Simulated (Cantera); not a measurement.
Charge: 1 mol CH₃SiCl₃, 0.0068 mol C₂H₄, a varied amount of H₂, at 100000 Pa.

These are equilibrium values from Cantera (NASA tables, ideal gas, pure condensed phases), not measurements of a reactor. Candidate condensed phases: C, C₆H₆, C₇H₈, C₈H₁₈, Si, SiC; 109 gas species. The feed counts by its element totals alone. The tables' values for SiCl₃ are old estimates. Equilibrium is a limit: real reactors are often held back by kinetics, nucleation or transport.

Stable condensed phases, one row left out:

```
T in K \ n(H₂) in mol
         8.8  13  18  26  38  55  79 110 160 240 340 490
   2573    A   B   B   B   B   B   B   C   C   C   C   C
   2548    A   B   B   B   B   B   B   B   C   C   C   C
   2523    A   B   B   B   B   B   B   B   B   C   C   C
   2498    A   B   B   B   B   B   B   B   B   C   C   C
   2473    A   B   B   B   B   B   B   B   B   B   C   C
   2448    A   B   B   B   B   B   B   B   B   B   C   C
   2423    A   B   B   B   B   B   B   B   B   B   B   C
   2373    A   A   B   B   B   B   B   B   B   B   B   B
   2348    A   A   B   B   B   B   B   B   B   B   B   B
   2323    A   A   B   B   B   B   B   B   B   B   B   B
   2298    A   A   B   B   B   B   B   B   B   B   B   B
```

A: C + SiC; B: SiC; C: gas only.

Give the row for 2398 K.

8.8: C + SiC; 13: C + SiC; 18: SiC; 26: SiC; 38: SiC; 55: SiC; 79: SiC; 110: SiC; 160: SiC; 240: SiC; 340: SiC; 490: gas only.
